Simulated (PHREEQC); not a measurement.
## Metal-bearing waste water: speciation

Consider water at 33 °C with 0.058 mol NiSO4, 0.00072 mol MgSO4, 0.00096 mol NaF and 0.0031 mol Na2SO4 per kg of water. Closed to the air; pH follows from the charge balance.

The numbers come from PHREEQC with the ion-association model, wateq4f.dat.

### Question
Give the saturation index SI = log(IAP/K) of Mirabilite (Na2SO4:10H2O), Epsomite (MgSO4:7H2O), Morenosite (NiSO4:7H2O), before anything precipitates. Which could form?

### Answer
Mirabilite -5.77; Epsomite -3.77; Morenosite -1.60. All of them are undersaturated. (pH 6.04.)

In wateq4f.dat the enthalpy of Ni(OH)2 has the wrong sign, so its saturation index can't be trusted away from 25 °C.

A positive SI says that a solid can form, not how fast.
